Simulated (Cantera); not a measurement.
# Ignition delay

Mixture: C2H4 : O2 : N2 = 1 : 1.76 : 6.64 (molar parts), equivalence ratio 1.7, at 31000 Pa, adiabatic and at constant volume. Ignition delay is the time to a rise of 400 K.

Detailed kinetics in Cantera: GRI-Mech 3.0 (53 species, 325 reactions). GRI-Mech 3.0 was tuned for natural gas; its chemistry of ethylene as a main component is partial and can be far from experiment.

| T0 (K) | delay (ms) |
|---|---|
| 1025 | 87.7 |
| 1125 | 2.84 |
| 1225 | 0.447 |
| 1325 | 0.192 |
| 1425 | 0.110 |
| 1525 | 0.0715 |
| 1625 | 0.0504 |

```yaml
apparent activation energy between 1425 and 1625 K: 75 kJ/mol
```
